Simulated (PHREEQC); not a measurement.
**Metal-bearing waste water (model solution)**

Dissolve 12 mmol/kgw Al2(SO4)3, 0.5 mmol/kgw ZnCl2, 180 mmol/kgw H2SO4 and 1.5 mmol/kgw Na2SO4 at 90 °C. Closed to the air; pH follows from the charge balance.

The numbers come from PHREEQC with the ion-association model, wateq4f.dat.

Question: Give the saturation index SI = log(IAP/K) of Gibbsite (Al(OH)3), Boehmite (AlOOH), Goslarite (ZnSO4:7H2O), before anything precipitates. Which could form?

Answer: Gibbsite -5.57; Boehmite -5.33; Goslarite -5.16. All of them are undersaturated. (pH 0.89.)

At this temperature some constants are extrapolated from 25 °C, and those without enthalpy data are left unchanged.

A positive SI says that a solid can form, not how fast.
